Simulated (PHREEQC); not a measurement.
Part of a PHREEQC output (ion-association model, wateq4f.dat) (species under 1e-09 mol/kgw left out):

```
Initial solution 1.

-----------------------------Solution composition------------------------------

	Elements           Molality       Moles

	Cl                3.330e-01   3.330e-01
	Na                9.500e-03   9.500e-03
	Ni                1.600e-01   1.600e-01
	P                 8.300e-03   8.300e-03
	S(-2)             9.500e-03   9.500e-03

----------------------------Description of solution----------------------------

                                       pH  =   2.178      Charge balance
                                       pe  =   4.000
                        Activity of water  =   0.992
                 Ionic strength (mol/kgw)  =   4.195e-01
                       Mass of water (kg)  =   1.000e+00
                 Total alkalinity (eq/kg)  =  -1.180e-02
                       Temperature (°C)  =  25.00
                  Electrical balance (eq)  =  -2.293e-13
 Percent error, 100*(Cat-|An|)/(Cat+|An|)  =  -0.00
                               Iterations  =  10
                                  Total H  = 1.110598e+02
                                  Total O  = 5.553942e+01

----------------------------Distribution of species----------------------------

                                               Log       Log       Log    mole V
   Species          Molality    Activity  Molality  Activity     Gamma  cm³/mol

   H+              8.615e-03   6.637e-03    -2.065    -2.178    -0.113      0.00
   H2O             5.551e+01   9.918e-01     1.744    -0.004     0.000     18.07
Cl            3.330e-01
   Cl-             2.884e-01   1.892e-01    -0.540    -0.723    -0.183     (0)
   NiCl+           2.335e-02   1.706e-02    -1.632    -1.768    -0.136     (0)
   NiCl2           1.064e-02   1.172e-02    -1.973    -1.931     0.042     (0)
Na            9.500e-03
   Na+             9.500e-03   6.772e-03    -2.022    -2.169    -0.147     (0)
Ni            1.600e-01
   Ni+2            1.260e-01   3.591e-02    -0.900    -1.445    -0.545     (0)
   NiCl+           2.335e-02   1.706e-02    -1.632    -1.768    -0.136     (0)
   NiCl2           1.064e-02   1.172e-02    -1.973    -1.931     0.042     (0)
   NiOH+           1.014e-09   7.407e-10    -8.994    -9.130    -0.136     (0)
P             8.300e-03
   H2PO4-          5.115e-03   3.590e-03    -2.291    -2.445    -0.154     (0)
   H3PO4           3.185e-03   3.508e-03    -2.497    -2.455     0.042     (0)
   HPO4-2          1.467e-07   3.359e-08    -6.834    -7.474    -0.640     (0)
S(-2)         9.500e-03
   H2S             9.500e-03   1.046e-02    -2.022    -1.980     0.042     (0)
   HS-             2.789e-07   1.803e-07    -6.555    -6.744    -0.189     (0)

------------------------------Saturation indices-------------------------------

  Phase               SI** log IAP   log K(298 K,   1 atm)

  Bunsenite        -9.54      2.91   12.45  NiO
  H2(g)           -12.36    -15.51   -3.15  H2
  H2O(g)           -1.51     -0.00    1.51  H2O
  H2S(g)           -0.98     -1.98   -1.00  H2S
  Halite           -4.47     -2.89    1.58  NaCl
  Millerite         2.03     -6.01   -8.04  NiS
  Ni(OH)2          -7.90      2.90   10.80  Ni(OH)2
  Ni3(PO4)2        -8.32    -39.62  -31.30  Ni3(PO4)2
  O2(g)           -58.48    -61.37   -2.89  O2
  Sulfur            5.54     -9.48  -15.03  S

**For a gas, SI = log10(fugacity). Fugacity = pressure * phi / 1 atm.
  For ideal gases, phi = 1.
```

Problem. What share of the Cl does its main species hold, and what mean charge does dissolved Cl carry?

Solution. Cl- holds 87 % of the Cl; over all its species the charge per Cl is -0.80.

Precipitation was switched off in this run. Saturation is exceeded, for instance for Millerite; the values hold only as long as no solid forms. Species that the database lacks are ignored. H3PO4, which wateq4f.dat lacks, is added to it with the constant of phreeqc.dat. The database has no phosphate complexes of Ni. The polysulfide entries of wateq4f.dat were taken out for this run. Rows of some solids may be left out of the saturation table. The pe isn't typed and stays at its default of 4, so the indices of metals, sulfur and redox gases mean little.
